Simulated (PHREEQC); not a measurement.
PHREEQC input (ion-association model, phreeqc.dat):

```
SOLUTION 1
  temp 65
  units mmol/kgw
  pH 7 charge
  Li 15
  C(4) 2.1
  Na 4.2
END
```

Output (species under 1e-12 mol/kgw left out):

```
Initial solution 1.

-----------------------------Solution composition------------------------------

	Elements           Molality       Moles

	C(4)              2.100e-03   2.100e-03
	Li                1.500e-02   1.500e-02
	Na                4.200e-03   4.200e-03

----------------------------Description of solution----------------------------

                                       pH  =  11.014      Charge balance
                                       pe  =   4.000
    Specific Conductance (µS/cm,  65°C)  = 7388
                        Density (g/cm³)  =   0.98121
                               Volume (L)  =   1.01974
                        Activity of water  =   0.999
                 Ionic strength (mol/kgw)  =   2.041e-02
                       Mass of water (kg)  =   1.000e+00
                 Total alkalinity (eq/kg)  =   1.920e-02
                       Total CO2 (mol/kg)  =   2.100e-03
                       Temperature (°C)  =  65.00
                  Electrical balance (eq)  =   2.082e-17
 Percent error, 100*(Cat-|An|)/(Cat+|An|)  =   0.00
                               Iterations  =   9
                                  Total H  = 1.110277e+02
                                  Total O  = 5.552765e+01

----------------------------Distribution of species----------------------------

                                               Log       Log       Log    mole V
   Species          Molality    Activity  Molality  Activity     Gamma  cm³/mol

   OH-             1.514e-02   1.296e-02    -1.820    -1.888    -0.068     -3.91
   H+              1.100e-11   9.694e-12   -10.958   -11.014    -0.055      0.00
   H2O             5.551e+01   9.994e-01     1.744    -0.000     0.000     18.37
C(4)          2.100e-03
   CO3-2           1.587e-03   8.913e-04    -2.799    -3.050    -0.251     -6.18
   NaCO3-          3.769e-04   3.241e-04    -3.424    -3.489    -0.066      0.01
   HCO3-           1.359e-04   1.177e-04    -3.867    -3.929    -0.063     25.95
   NaHCO3          1.778e-07   1.787e-07    -6.750    -6.748     0.002      1.80
   CO2             2.255e-09   2.266e-09    -8.647    -8.645     0.002     36.47
Li            1.500e-02
   Li+             1.500e-02   1.303e-02    -1.824    -1.885    -0.061     -2.16
Na            4.200e-03
   Na+             3.823e-03   3.297e-03    -2.418    -2.482    -0.064     -0.02
   NaCO3-          3.769e-04   3.241e-04    -3.424    -3.489    -0.066      0.01
   NaHCO3          1.778e-07   1.787e-07    -6.750    -6.748     0.002      1.80

------------------------------Saturation indices-------------------------------

  Phase               SI** log IAP   log K(338 K,   1 atm)

  CO2(g)           -6.83     -8.64   -1.82  CO2
  H2(g)           -30.19    -33.33   -3.14  H2
  H2O(g)           -0.61     -0.00    0.61  H2O
  O2(g)           -11.26    -14.34   -3.08  O2

**For a gas, SI = log10(fugacity). Fugacity = pressure * phi / 1 atm.
  For ideal gases, phi = 1.
```

No solid was allowed to form. Complexes and solids missing from the database can't appear. Away from 25 °C the constants follow the database's enthalpies or fits; those with neither stay at their 25 °C values. Rows of some solids may be left out of the saturation table. The pe isn't typed and stays at its default of 4, so the indices of metals, sulfur and redox gases mean little. Solids whose constants lack an enthalpy keep their 25 °C log K in the table.
